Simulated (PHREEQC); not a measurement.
PHREEQC input (ion-association model, wateq4f.dat):

```
SOLUTION_MASTER_SPECIES
  Tma  Tma+  0  Tma  74.145  # tetramethylammonium, taken as a free cation
SOLUTION_SPECIES
  Tma+ = Tma+
    -log_k 0
    -gamma 4.0 0
SOLUTION 1
  temp 25
  units mmol/kgw
  pH 7 charge
  S(-2) 27
  Na 55.03
  C(4) 0.8
  As(3) 0.23
  Cl 0.89
  Tma 0.89
END
```

Output (species under 1e-12 mol/kgw left out):

```
Initial solution 1.

-----------------------------Solution composition------------------------------

	Elements           Molality       Moles

	As(3)             2.300e-04   2.300e-04
	C(4)              8.000e-04   8.000e-04
	Cl                8.900e-04   8.900e-04
	Na                5.503e-02   5.503e-02
	S(-2)             2.700e-02   2.700e-02
	Tma               8.900e-04   8.900e-04

----------------------------Description of solution----------------------------

                                       pH  =  12.189      Charge balance
                                       pe  =   4.000
                        Activity of water  =   0.998
                 Ionic strength (mol/kgw)  =   6.309e-02
                       Mass of water (kg)  =   1.000e+00
                 Total alkalinity (eq/kg)  =   5.503e-02
                       Total CO2 (mol/kg)  =   8.000e-04
                       Temperature (°C)  =  25.00
                  Electrical balance (eq)  =  -8.352e-14
 Percent error, 100*(Cat-|An|)/(Cat+|An|)  =  -0.00
                               Iterations  =  14
                                  Total H  = 1.110524e+02
                                  Total O  = 5.552864e+01

----------------------------Distribution of species----------------------------

                                               Log       Log       Log    mole V
   Species          Molality    Activity  Molality  Activity     Gamma  cm³/mol

   OH-             1.940e-02   1.543e-02    -1.712    -1.812    -0.099     (0)
   H2O             5.551e+01   9.982e-01     1.744    -0.001     0.000     18.07
As(3)         2.300e-04
   H2AsO3-         1.964e-04   1.586e-04    -3.707    -3.800    -0.093     (0)
   AsS(OH)(HS)-    3.231e-05   2.622e-05    -4.491    -4.581    -0.091     (0)
   HAsO3-2         1.148e-06   4.888e-07    -5.940    -6.311    -0.371     (0)
   H3AsO3          1.430e-07   1.451e-07    -6.845    -6.838     0.006     (0)
   AsO3-3          1.029e-09   1.506e-10    -8.987    -9.822    -0.835     (0)
C(4)          8.000e-04
   CO3-2           5.496e-04   2.430e-04    -3.260    -3.614    -0.354     (0)
   NaCO3-          2.462e-04   2.007e-04    -3.609    -3.697    -0.089     (0)
   HCO3-           4.114e-06   3.355e-06    -5.386    -5.474    -0.089     (0)
   NaHCO3          8.250e-08   8.370e-08    -7.084    -7.077     0.006     (0)
   CO2             4.822e-12   4.893e-12   -11.317   -11.310     0.006     (0)
Cl            8.900e-04
   Cl-             8.900e-04   7.095e-04    -3.051    -3.149    -0.098     (0)
Na            5.503e-02
   Na+             5.478e-02   4.437e-02    -1.261    -1.353    -0.092     (0)
   NaCO3-          2.462e-04   2.007e-04    -3.609    -3.697    -0.089     (0)
   NaHCO3          8.250e-08   8.370e-08    -7.084    -7.077     0.006     (0)
S(-2)         2.700e-02
   HS-             2.007e-02   1.596e-02    -1.697    -1.797    -0.099     (0)
   S-2             6.865e-03   2.978e-03    -2.163    -2.526    -0.363     (0)
   AsS(OH)(HS)-    3.231e-05   2.622e-05    -4.491    -4.581    -0.091     (0)
   H2S             8.908e-08   9.038e-08    -7.050    -7.044     0.006     (0)
Tma           8.900e-04
   Tma+            8.900e-04   7.130e-04    -3.051    -3.147    -0.096     (0)

------------------------------Saturation indices-------------------------------

  Phase               SI** log IAP   log K(298 K,   1 atm)

  Arsenolite      -12.29    -13.67   -1.38  As2O3
  As2S3(am)       -10.73    -55.63  -44.90  As2S3
  As_native       -42.87    -55.40  -12.53  As
  Claudetite      -12.33    -13.67   -1.34  As2O3
  CO2(g)           -9.84    -11.31   -1.47  CO2
  H2(g)           -32.38    -35.53   -3.15  H2
  H2O(g)           -1.51     -0.00    1.51  H2O
  H2S(g)           -6.05     -7.04   -1.00  H2S
  Halite           -6.08     -4.50    1.58  NaCl
  Nahcolite        -6.28     -6.83   -0.55  NaHCO3
  Natron           -5.02     -6.33   -1.31  Na2CO3:10H2O
  O2(g)           -18.43    -21.33   -2.89  O2
  Orpiment         -9.33    -55.63  -46.30  As2S3
  Realgar         -17.07    -37.01  -19.94  AsS
  Sulfur           20.50      5.47  -15.03  S
  Thermonatrite    -6.45     -6.32    0.12  Na2CO3:H2O
  Trona           -12.35    -13.15   -0.80  NaHCO3:Na2CO3:2H2O

**For a gas, SI = log10(fugacity). Fugacity = pressure * phi / 1 atm.
  For ideal gases, phi = 1.
```

This is a speciation only: nothing precipitates in the calculation. With this much S-2 the pH rests on the database's HS-/S-2 constant; if that pK is higher, the solution is more alkaline. (CH3)4N+ isn't in the database: it is added as a free cation with an ion size of 4 Å. The database's pK near 12.9 for HS-/S-2 is now thought far too low, so its S-2 is overstated. The polysulfide entries of wateq4f.dat were taken out for this run. Rows of some solids may be left out of the saturation table. The pe isn't typed and stays at its default of 4, so the indices of metals, sulfur and redox gases mean little.
